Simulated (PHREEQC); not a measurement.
Part of a PHREEQC output (ion-association model, wateq4f.dat) (species under 1e-09 mol/kgw left out):

```
Initial solution 1.

-----------------------------Solution composition------------------------------

	Elements           Molality       Moles

	Cl                5.300e-04   5.300e-04
	Na                1.545e-01   1.545e-01
	P                 4.700e-02   4.700e-02
	S(6)              6.000e-02   6.000e-02

----------------------------Description of solution----------------------------

                                       pH  =   2.747      Charge balance
                                       pe  =   4.000
                        Activity of water  =   0.996
                 Ionic strength (mol/kgw)  =   1.935e-01
                       Mass of water (kg)  =   1.000e+00
                 Total alkalinity (eq/kg)  =  -1.300e-02
                       Temperature (°C)  =  25.00
                  Electrical balance (eq)  =  -5.902e-11
 Percent error, 100*(Cat-|An|)/(Cat+|An|)  =  -0.00
                               Iterations  =   9
                                  Total H  = 1.111194e+02
                                  Total O  = 5.593422e+01

----------------------------Distribution of species----------------------------

                                               Log       Log       Log    mole V
   Species          Molality    Activity  Molality  Activity     Gamma  cm³/mol

   H+              2.244e-03   1.792e-03    -2.649    -2.747    -0.098      0.00
   H2O             5.551e+01   9.957e-01     1.744    -0.002     0.000     18.07
Cl            5.300e-04
   Cl-             5.300e-04   3.786e-04    -3.276    -3.422    -0.146     (0)
Na            1.545e-01
   Na+             1.445e-01   1.077e-01    -0.840    -0.968    -0.128     (0)
   NaSO4-          9.981e-03   7.467e-03    -2.001    -2.127    -0.126     (0)
   NaHPO4-         2.877e-07   2.152e-07    -6.541    -6.667    -0.126     (0)
P             4.700e-02
   H2PO4-          3.953e-02   2.957e-02    -1.403    -1.529    -0.126     (0)
   H3PO4           7.464e-03   7.805e-03    -2.127    -2.108     0.019     (0)
   HPO4-2          3.400e-06   1.024e-06    -5.468    -5.990    -0.521     (0)
   NaHPO4-         2.877e-07   2.152e-07    -6.541    -6.667    -0.126     (0)
S(6)          6.000e-02
   SO4-2           4.672e-02   1.383e-02    -1.330    -1.859    -0.529     (0)
   NaSO4-          9.981e-03   7.467e-03    -2.001    -2.127    -0.126     (0)
   HSO4-           3.296e-03   2.410e-03    -2.482    -2.618    -0.136     (0)

------------------------------Saturation indices-------------------------------

  Phase               SI** log IAP   log K(298 K,   1 atm)

  H2(g)           -13.49    -16.64   -3.15  H2
  H2O(g)           -1.51     -0.00    1.51  H2O
  Halite           -5.97     -4.39    1.58  NaCl
  Mirabilite       -2.70     -3.81   -1.11  Na2SO4:10H2O
  O2(g)           -56.21    -59.10   -2.89  O2
  Thenardite       -3.62     -3.79   -0.18  Na2SO4

**For a gas, SI = log10(fugacity). Fugacity = pressure * phi / 1 atm.
  For ideal gases, phi = 1.
```

### Question
What share of the P does its main species hold, and what mean charge does dissolved P carry?

### Answer
H2PO4- holds 84 % of the P; over all its species the charge per P is -0.84.

This is a speciation only: nothing precipitates in the calculation. Complexes and solids missing from the database can't appear. H3PO4, which wateq4f.dat lacks, is added to it with the constant of phreeqc.dat. Rows of some solids may be left out of the saturation table. The pe isn't typed and stays at its default of 4, so the indices of metals, sulfur and redox gases mean little.
